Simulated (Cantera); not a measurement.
Input (Python, Cantera) and output of one run.

```python
import numpy as np
import cantera as ct

gas_names = """
    NO N CL2 SiCL2 N2 SiO O3
""".split()
cond_names = """
    Si3N4(a) Si2N2O(s) Si(cr) Si(L)
""".split()


# ... load() reads the species with a 1 bar reference pressure and builds the phases ...
species = {s.name: s for s in load("nasa_gas.yaml", gas_names) + load("nasa_condensed.yaml", cond_names)}
# Each term lists the table entries of one substance; the one whose range holds T is used.
reactions = {
    '2 Si3N4 + 3 NO(g) = 3 Si2N2O + 5 N(g)':
        [(-2, ['Si3N4(a)']), (-3, ['NO']), (3, ['Si2N2O(s)']), (5, ['N'])],
    'Cl2(g) + Si2N2O = SiCl2(g) + N2(g) + SiO(g)':
        [(-1, ['CL2']), (-1, ['Si2N2O(s)']), (1, ['SiCL2']), (1, ['N2']), (1, ['SiO'])],
    '3 Si2N2O = 6 Si + O3(g) + 3 N2(g)':
        [(-3, ['Si2N2O(s)']), (6, ['Si(cr)', 'Si(L)']), (1, ['O3']), (3, ['N2'])],
}


def pick(names, T):
    return next(species[n] for n in names if species[n].thermo.min_temp <= T <= species[n].thermo.max_temp)


results = []
for label, terms in reactions.items():
    print(label)
    print("     T/K   dH/kJ  dS/(J/K)   dG/kJ   log10 K")
    for T in [300, 1175, 1225, 1275, 1325, 1375, 1425]:
        used = [(nu, pick(names, T)) for nu, names in terms]
        dH = sum(nu * s.thermo.h(T) for nu, s in used) / 1e6
        dS = sum(nu * s.thermo.s(T) for nu, s in used) / 1e3
        dG = dH - T * dS / 1e3
        logK = -dG * 1e6 / (ct.gas_constant * T * np.log(10))
        results.append((label, T, dH, dS, dG, logK, [s.name for _, s in used]))
        print(f"{T:8g} {dH:8.1f} {dS:8.1f} {dG:8.1f} {logK:8.2f}")
```

Result:

```
2 Si3N4 + 3 NO(g) = 3 Si2N2O + 5 N(g)
     T/K   dH/kJ  dS/(J/K)   dG/kJ   log10 K
     300    736.7     46.6    722.7  -125.84
    1175    783.9    121.7    640.8   -28.49
    1225    785.4    123.0    634.7   -27.06
    1275    786.8    124.1    628.6   -25.75
    1325    788.1    125.1    622.3   -24.53
    1375    789.3    126.0    616.0   -23.40
    1425    790.4    126.8    609.7   -22.35
Cl2(g) + Si2N2O = SiCl2(g) + N2(g) + SiO(g)
     T/K   dH/kJ  dS/(J/K)   dG/kJ   log10 K
     300    678.5    415.4    553.8   -96.43
    1175    658.1    388.9    201.1    -8.94
    1225    656.4    387.5    181.7    -7.75
    1275    654.8    386.2    162.4    -6.65
    1325    653.1    384.9    143.1    -5.64
    1375    651.4    383.7    123.9    -4.71
    1425    649.7    382.4    104.7    -3.84
3 Si2N2O = 6 Si + O3(g) + 3 N2(g)
     T/K   dH/kJ  dS/(J/K)   dG/kJ   log10 K
     300   2984.3    788.8   2747.7  -478.40
    1175   2958.3    759.3   2066.1   -91.85
    1225   2956.0    757.4   2028.2   -86.48
    1275   2953.6    755.5   1990.3   -81.54
    1325   2951.3    753.7   1952.6   -76.97
    1375   2948.9    751.9   1915.0   -72.75
    1425   2946.5    750.2   1877.4   -68.82
```

Source: NASA polynomial tables (part measured, part estimated), evaluated in Cantera. Condensed species are held in their standard states even where they would react or evaporate.
